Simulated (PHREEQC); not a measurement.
Ca(OH)2 is added in steps, without added water, to 1 kg of water holding 35 mmol/kgw HF and 0.19 mmol/kgw CuSO4, at 20 °C. O2 is buffered at 0.21 atm. CO2 from the air is kept out. Only these solids could form: Gypsum, Fluorite, Portlandite, Tenorite, Brochantite, Antlerite, Chalcanthite, CuF2:2H2O.

Base run: PHREEQC, ion-association model, wateq4f.dat. Each further column changes one thing. The table gives Cu+2 (mol/kgw).

| Ca(OH)2 added (mol) | base | HF from 0.035 to 0.0315 mol/kgw | CuSO4 from 0.00019 to 0.000209 mol/kgw | diluted 2-fold with water | no solid may form |
|---|---|---|---|---|---|
| 0 | 0.000177 | 0.000177 | 0.000195 | 9.03e-5 | 0.000177 |
| 0.0019 | 0.000177 | 0.000178 | 0.000195 | 9.06e-5 | [?] |
| 0.0038 | 0.000178 | 0.000178 | 0.000195 | 9.11e-5 | 0.000171 |
| 0.00665 | 0.000179 | 0.000179 | 0.000196 | 9.20e-5 | 0.000166 |
| 0.00855 | 0.000179 | 0.000180 | 0.000197 | 9.30e-5 | 0.000163 |
| 0.01045 | 0.000180 | 0.000180 | 0.000197 | 0 | 0.000159 |
| 0.01235 | 0.000180 | 0.000181 | 0.000198 | 0 | 0.000156 |
| 0.0152 | 0.000182 | 0.000183 | [?] | 0 | [?] |
| 0.0171 | 0.000184 | 0 | 0.000202 | 0 | 0.000149 |
| 0.019 | 0 | 0 | 0 | 0 | 2.71e-13 |

Task: Fill in the missing entries.

Result: 
- 0.0019, no solid may form: 0.000174
- 0.0152, CuSO4 from 0.00019 to 0.000209 mol/kgw: 0.000200
- 0.0152, no solid may form: 0.000152

wateq4f.dat counts part of the HF as a dimer, H2F2, which phreeqc.dat doesn't know; its constant is uncertain. The database's constant for dissolved Cu(OH)2 is higher than later reviews accept. In at least one series the solution becomes supersaturated in solids that the run did not let form, among them Fluorite, Tenorite.
